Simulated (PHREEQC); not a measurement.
Solution (25 °C): 0.27 mol NH3, 1.4e-05 mol H4SiO4 and 5.4e-05 mol K3PO4 per kg of water. Closed to the air; pH follows from the charge balance.

Computed with PHREEQC (ion-association model, phreeqc.dat).

Q: Give the saturation index SI = log(IAP/K) of SiO2(a) (SiO2), Quartz (SiO2), before anything precipitates. Which could form?

A: SiO2(a) -3.69; Quartz -2.42. All of them are undersaturated. (pH 11.34.)

A positive SI says that a solid can form, not how fast.
